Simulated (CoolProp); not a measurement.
The fluid at 293.15 K and 0.0639 MPa is compressed adiabatically to 0.385 MPa with isentropic efficiency 1. The same conditions are run with several fluids, on thermodynamics alone (safety and materials aside).

Computed with CoolProp (reference Helmholtz-energy equation of state of each fluid (R134a: Tillner-Roth 1994; hydrogen sulfide: Lemmon 2006; R1123: Akasaka 2020; nitrogen: Span 2000; R22: Kamei 1995)).

**Question.** Rank R134a, hydrogen sulfide, R1123, nitrogen, R22 by work (kJ/kg), highest first.

**Answer.** nitrogen (204), hydrogen sulfide (160), R1123 (58.6), R22 (56.9), R134a (45.7)

| fluid | final temperature (K) | final density (kg/m³) |
|---|---|---|
| R134a | 349.3 | 14.2 |
| hydrogen sulfide | 449.7 | 3.54 |
| R1123 | 361.4 | 10.7 |
| nitrogen | 488.6 | 2.65 |
| R22 | 378.4 | 10.8 |
